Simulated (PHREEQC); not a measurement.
A made-up water analysis in mg/L, 87 °C, pH 7.89, pe 8.8: Na 40.2; K 0.101; Ca 85.6; Mg 16.2; Cl 9.95; S(6) as SO4 36.3; Alkalinity as HCO3 379; Cu(2) 4.66; B 1.15.

Valence states are taken as typed.

Computed with PHREEQC (ion-association model, wateq4f.dat).

Q: Give the saturation index SI = log(IAP/K) of Magnesite (MgCO3), Malachite (Cu2(OH)2CO3), Atacamite (Cu2(OH)3Cl), Epsomite (MgSO4:7H2O), before anything precipitates. Which could form?

A: Magnesite +0.78; Malachite +5.42; Atacamite +1.83; Epsomite -5.43. Supersaturated: Magnesite, Malachite, Atacamite. (pH 7.89.)

Constants without temperature data keep their 25 °C values here. The database's constant for dissolved Cu(OH)2 is higher than later reviews accept.

A positive SI says that a solid can form, not how fast.
